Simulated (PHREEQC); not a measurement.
Part of a PHREEQC output (ion-association model, phreeqc.dat) (species under 1e-09 mol/kgw left out):

```
Initial solution 1.

-----------------------------Solution composition------------------------------

	Elements           Molality       Moles

	F                 1.570e-02   1.570e-02
	N(-3)             4.400e-03   4.400e-03
	Na                9.000e-04   9.000e-04
	P                 2.800e-01   2.800e-01
	Si                2.200e-03   2.200e-03

----------------------------Description of solution----------------------------

                                       pH  =   1.387      Charge balance
                                       pe  =   4.000
    Specific Conductance (µS/cm,  20°C)  = 14493
                        Density (g/cm³)  =   1.01319
                               Volume (L)  =   1.01455
                        Activity of water  =   0.994
                 Ionic strength (mol/kgw)  =   5.537e-02
                       Mass of water (kg)  =   1.000e+00
                 Total alkalinity (eq/kg)  =  -2.904e-01
                       Temperature (°C)  =  20.00
                  Electrical balance (eq)  =   1.064e-14
 Percent error, 100*(Cat-|An|)/(Cat+|An|)  =   0.00
                               Iterations  =  14
                                  Total H  = 1.118746e+02
                                  Total O  = 5.662768e+01

----------------------------Distribution of species----------------------------

                                               Log       Log       Log    mole V
   Species          Molality    Activity  Molality  Activity     Gamma  cm³/mol

   H+              4.824e-02   4.103e-02    -1.317    -1.387    -0.070      0.00
   H2O             5.551e+01   9.942e-01     1.744    -0.003     0.000     18.05
F             1.570e-02
   HF              4.594e-03   4.653e-03    -2.338    -2.332     0.006     12.26
   SiF6-2          1.833e-03   8.311e-04    -2.737    -3.080    -0.344     42.96
   F-              1.026e-04   8.266e-05    -3.989    -4.083    -0.094     -1.20
   HF2-            1.733e-06   1.415e-06    -5.761    -5.849    -0.088     21.99
   NaF             3.467e-08   3.512e-08    -7.460    -7.454     0.006      7.06
N(-3)         4.400e-03
   NH4+            4.400e-03   3.497e-03    -2.357    -2.456    -0.100     17.95
Na            9.000e-04
   Na+             9.000e-04   7.383e-04    -3.046    -3.132    -0.086     -1.47
   NaF             3.467e-08   3.512e-08    -7.460    -7.454     0.006      7.06
P             2.800e-01
   H3PO4           2.302e-01   2.332e-01    -0.638    -0.632     0.006     47.12
   H2PO4-          4.977e-02   4.101e-02    -1.303    -1.387    -0.084     33.56
   HPO4-2          1.330e-07   6.031e-08    -6.876    -7.220    -0.344      7.59
Si            2.200e-03
   SiF6-2          1.833e-03   8.311e-04    -2.737    -3.080    -0.344     42.96
   H4SiO4          3.668e-04   3.715e-04    -3.436    -3.430     0.006     52.53

------------------------------Saturation indices-------------------------------

  Phase               SI** log IAP   log K(293 K,   1 atm)

  Chalcedony        0.19     -3.43   -3.61  SiO2
  H2(g)           -10.81    -13.90   -3.09  H2
  H2O(g)           -1.64     -0.00    1.63  H2O
  NH3(g)          -12.37    -10.47    1.90  NH3
  O2(g)           -63.37    -66.22   -2.85  O2
  Quartz            0.63     -3.43   -4.06  SiO2
  SiO2(a)          -0.67     -3.43   -2.75  SiO2

**For a gas, SI = log10(fugacity). Fugacity = pressure * phi / 1 atm.
  For ideal gases, phi = 1.
```

Question: What share of the P does its main species hold, and what mean charge does dissolved P carry?

Answer: H3PO4 holds 82 % of the P; over all its species the charge per P is -0.18.

Precipitation was switched off in this run. Examples of supersaturated solids here: Quartz (slow to form), Chalcedony (slow to form). Others may be too. SiF6-2 is the database's only silicon fluoride. Rows of some solids may be left out of the saturation table. The pe isn't typed and stays at its default of 4, so the indices of metals, sulfur and redox gases mean little. The printed conductance leaves out ions that have no diffusion coefficient in the database.
